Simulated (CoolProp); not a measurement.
The fluid at 298.15 K and 4.35 MPa is throttled through a valve to 0.4 MPa with no heat exchange. The same conditions are run with several fluids, on thermodynamics alone (safety and materials aside).

Model: reference Helmholtz-energy equation of state of each fluid (R1123: Akasaka 2020; R1132(E): Akasaka 2024; R410A: Lemmon 2003; R113: Marx 1992; n-perfluorohexane: Gao 2022), in CoolProp. Blends and air are pseudo-pure fits.

**Question.** Rank R1123, R1132(E), R410A, R113, n-perfluorohexane by temperature change (K), highest first.

**Answer.** R113 (+1.5), n-perfluorohexane (+1.1), R410A (-45.0), R1132(E) (-46.0), R1123 (-55.1)

```csv
fluid,final phase,final density (kg/m³)
R1123,"two-phase, vapour fraction 0.399",44.0
R1132(E),"two-phase, vapour fraction 0.292",44.5
R410A,"two-phase, vapour fraction 0.281",53.3
R113,liquid,1560
n-perfluorohexane,liquid,1670
```
